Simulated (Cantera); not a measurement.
A Cantera script and its output.

```python
import numpy as np
import cantera as ct

gas = ct.Solution("gri30.yaml")
gas.TPX = 650, 101325, {'CH4': 1, 'CO': 1, 'O2': 2.08, 'N2': 11.9}
inlet = ct.Reservoir(gas, clone=True)
gas.equilibrate("HP")  # start burning
reactor = ct.IdealGasConstPressureReactor(gas, energy="on", clone=False)
exhaust = ct.Reservoir(gas, clone=True)
tau = [0.44, 0.18, 0.073, 0.03, 0.012, 0.005, 0.0021, 0.00084, 0.00034, 0.00014, 5.7e-05][0]
for a, b in ((inlet, reactor), (reactor, exhaust)):
    ct.MassFlowController(a, b, mdot=lambda t: reactor.mass / tau)
net = ct.ReactorNet([reactor])
show = ['CH4', 'CO', 'O2', 'C2H', 'CH2CO', 'H2O2', 'NO2']

rows = []
print(f"{'tau/s':>10s}{'T/K':>9s}" + "".join(f"{s:>11s}" for s in show))
for tau in [0.44, 0.18, 0.073, 0.03, 0.012, 0.005, 0.0021, 0.00084, 0.00034, 0.00014, 5.7e-05]:
    net.initial_time = 0.0
    net.advance(30 * tau)
    before = gas.X
    net.advance(40 * tau)
    drift = np.max(np.abs(gas.X - before) / (gas.X + 1e-9))
    rows.append([gas.T, *gas[show].X, drift])
    print(f"{tau:10.3e}{gas.T:9.1f}" + "".join(f"{x:11.3e}" for x in gas[show].X))
```

It prints:

```
     tau/s      T/K        CH4         CO         O2        C2H      CH2CO       H2O2        NO2
 4.400e-01   2077.0  3.290e-06  4.177e-02  1.646e-04  8.235e-12  5.525e-09  6.289e-09  5.168e-09
 1.800e-01   2070.8  4.775e-06  4.199e-02  3.054e-04  1.769e-11  8.461e-09  1.073e-08  6.822e-09
 7.300e-02   2061.0  7.121e-06  4.239e-02  5.759e-04  3.546e-11  1.196e-08  1.818e-08  8.670e-09
 3.000e-02   2045.9  1.106e-05  4.305e-02  1.055e-03  6.807e-11  1.594e-08  2.953e-08  1.028e-08
 1.200e-02   2022.4  1.841e-05  4.414e-02  1.881e-03  1.325e-10  2.097e-08  4.686e-08  1.108e-08
 5.000e-03   1990.3  3.168e-05  4.566e-02  3.082e-03  2.551e-10  2.795e-08  7.078e-08  1.050e-08
 2.100e-03   1948.0  5.763e-05  4.767e-02  4.716e-03  5.112e-10  4.047e-08  1.045e-07  8.747e-09
 8.400e-04   1892.6  1.176e-04  5.045e-02  6.979e-03  1.158e-09  7.200e-08  1.552e-07  6.410e-09
 3.400e-04   1828.3  2.664e-04  5.453e-02  1.009e-02  2.913e-09  1.748e-07  2.253e-07  4.335e-09
 1.400e-04   1748.9  7.439e-04  6.270e-02  1.578e-02  8.373e-09  7.447e-07  3.190e-07  2.748e-09
 5.700e-05    650.0  6.258e-02  6.258e-02  1.302e-01 -2.447e-39 -6.192e-19 -5.522e-20 -1.371e-20
```

Cantera simulation using GRI-Mech 3.0 (53 species, 325 reactions); the numbers are that mechanism's predictions, not measurements.
